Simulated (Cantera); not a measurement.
# Thermal oxidation and active oxidation of silicon: Si + CO2 + H2

Charge: 1 mol Si, 0.12 mol CO2, 180 mol H2.

Equilibrium computed with Cantera from the NASA thermochemical tables; the gas is ideal and each condensed phase is pure. Candidate condensed phases: C, C6H6, C7H8, C8H18, H2O, Si, SiC, SiO2; 123 gas species. Each liquid is taken as pure. Mutual solubility and eutectic melting of coexisting phases are not modelled. The tables hold silica as quartz up to 1696 K and as liquid above; real silica turns to tridymite and cristobalite and melts near 1996 K. Rates play no part.

Stable condensed phases:

```
T in K \ P in Pa
            0.10    0.75     5.6      42     320    2400   18000  130000 1000000
   1848        A       A       A       A       B       B       B       B       B
   1773        A       A       A       C       B       B       B       B       B
   1698        A       A       C       B       B       B       B       B       D
   1623        A       C       B       B       B       B       B       B       D
   1548        A       C       B       B       B       B       B       D       D
   1473        C       B       B       B       B       B       B       D       D
   1398        B       B       B       B       B       B       D       D       D
   1323        B       B       B       B       B       D       D       D       D
   1248        B       B       B       B       D       D       D       D       D
   1173        B       B       B       D       D       D       D       D       D
   1098        B       B       D       D       D       D       D       D       D
   1023        B       D       D       D       D       D       D       D       D
```

A: gas only; B: Si + SiC; C: SiC; D: Si + SiC + SiO2.
